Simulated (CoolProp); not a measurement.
The fluid at 298.15 K and 1.35 MPa flows at 2.8 m/s in a round tube of 2 mm bore and 0.25 µm roughness, fully developed (64/Re and Nu = 3.66 if laminar; Colebrook and Gnielinski if turbulent). The same conditions are run with several fluids, on thermodynamics alone (safety and materials aside).

Values from CoolProp's reference Helmholtz-energy equation of state of each fluid (c-C4F8 (RC318): Platzer 1990; R227EA: Lemmon 2016; m-xylene: Zhou 2012; R1234yf: Lemmon 2022; n-nonane: Lemmon 2006). The equations of Platzer and Polt are older, rougher fits.

Problem. Rank c-C4F8 (RC318), R227EA, m-xylene, R1234yf, n-nonane by Reynolds number, highest first.

Solution. R1234yf (41500), R227EA (31900), c-C4F8 (RC318) (22600), m-xylene (8200), n-nonane (6040)

```json
[
 {"fluid": "c-C4F8 (RC318)", "Darcy friction factor": "0.0254", "pressure drop (Pa/m)": "75000", "heat-transfer coefficient (W/(m² K))": "5220", "mass flow (kg/h)": "47.7"},
 {"fluid": "R227EA", "Darcy friction factor": "0.0235", "pressure drop (Pa/m)": "64200", "heat-transfer coefficient (W/(m² K))": "5760", "mass flow (kg/h)": "44.2"},
 {"fluid": "m-xylene", "Darcy friction factor": "0.0327", "pressure drop (Pa/m)": "55200", "heat-transfer coefficient (W/(m² K))": "4410", "mass flow (kg/h)": "27.3"},
 {"fluid": "R1234yf", "Darcy friction factor": "0.0222", "pressure drop (Pa/m)": "47700", "heat-transfer coefficient (W/(m² K))": "6460", "mass flow (kg/h)": "34.7"},
 {"fluid": "n-nonane", "Darcy friction factor": "0.0356", "pressure drop (Pa/m)": "49900", "heat-transfer coefficient (W/(m² K))": "3670", "mass flow (kg/h)": "22.6"}
]
```

Transport values come from each fluid's own correlations; those of c-C4F8 (RC318), R227EA, R1234yf are estimates that may be off by 10 % or more.
